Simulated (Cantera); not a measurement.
Predominance diagram of Fe at 1527 °C against the partial pressures of O2 and SO2 (log10, bar). Source: NASA polynomial tables (part measured, part estimated), evaluated in Cantera. Candidates: Fe(δ), FeO(l), FeS(l), Fe2O3(s), Fe3O4(s). Only these pure phases compete in this equilibrium. FeO, FeS: taken at fixed stoichiometry.

```
log p(SO2) \ log p(O2)
        columns: -20, -18.8, -17.6, -16.5, -15.3, -14.1, -12.9, -11.8, -10.6, -9.4, -8.2, -7.1, -5.9, -4.7, -3.5, -2.4, -1.2, 0
      1  A A A A A A A A A A A A B C D D D D
   -0.1  A A A A A A A A A A A B C C D D D D
   -1.2  A A A A A A A A A A B C C C D D D D
   -2.4  A A A A A A A A A B B C C C D D D D
   -3.5  A A A A A A A A B B C C C C D D D D
   -4.6  A A A A A A A A B E C C C C D D D D
   -5.8  A A A A A A B B E E C C C C D D D D
   -6.9  A A A A A A B E E E C C C C D D D D
     -8  A A A A A B E E E E C C C C D D D D
```

A: out of reach (another gas would pass 10 bar, or a non-metal would condense); B: FeS(l); C: FeO(l); D: Fe3O4(s); E: Fe(δ).
